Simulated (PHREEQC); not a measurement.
PHREEQC input (ion-association model, wateq4f.dat):

```
SOLUTION 1
  temp 25
  units mmol/kgw
  pH 7 charge
  K 34
  C(4) 15
END
```

Output:

```
Initial solution 1.

-----------------------------Solution composition------------------------------

	Elements           Molality       Moles

	C(4)              1.500e-02   1.500e-02
	K                 3.400e-02   3.400e-02

----------------------------Description of solution----------------------------

                                       pH  =  11.562      Charge balance
                                       pe  =   4.000
                        Activity of water  =   0.999
                 Ionic strength (mol/kgw)  =   4.851e-02
                       Mass of water (kg)  =   1.000e+00
                 Total alkalinity (eq/kg)  =   3.400e-02
                       Total CO2 (mol/kg)  =   1.500e-02
                       Temperature (°C)  =  25.00
                  Electrical balance (eq)  =  -5.683e-11
 Percent error, 100*(Cat-|An|)/(Cat+|An|)  =  -0.00
                               Iterations  =   8
                                  Total H  = 1.110174e+02
                                  Total O  = 5.555570e+01

----------------------------Distribution of species----------------------------

                                               Log       Log       Log    mole V
   Species          Molality    Activity  Molality  Activity     Gamma  cm³/mol

   OH-             4.486e-03   3.649e-03    -2.348    -2.438    -0.090     (0)
   H+              3.206e-12   2.741e-12   -11.494   -11.562    -0.068      0.00
   H2O             5.551e+01   9.991e-01     1.744    -0.000     0.000     18.07
C(4)          1.500e-02
   CO3-2           1.451e-02   6.897e-03    -1.838    -2.161    -0.323     (0)
   HCO3-           4.855e-04   4.031e-04    -3.314    -3.395    -0.081     (0)
   CO2             2.459e-09   2.487e-09    -8.609    -8.604     0.005     (0)
H(0)          1.052e-34
   H2              5.259e-35   5.319e-35   -34.279   -34.274     0.005     (0)
K             3.400e-02
   K+              3.400e-02   2.771e-02    -1.469    -1.557    -0.089     (0)
O(0)          2.909e-24
   O2              1.455e-24   1.471e-24   -23.837   -23.832     0.005     (0)

------------------------------Saturation indices-------------------------------

  Phase               SI** log IAP   log K(298 K,   1 atm)

  CO2(g)           -7.14     -8.60   -1.47  CO2
  H2(g)           -31.12    -34.27   -3.15  H2
  H2O(g)           -1.51     -0.00    1.51  H2O
  O2(g)           -20.94    -23.83   -2.89  O2

**For a gas, SI = log10(fugacity). Fugacity = pressure * phi / 1 atm.
  For ideal gases, phi = 1.
```

Precipitation was switched off in this run. Rows of some solids may be left out of the saturation table. The pe isn't typed and stays at its default of 4, so the indices of metals, sulfur and redox gases mean little.
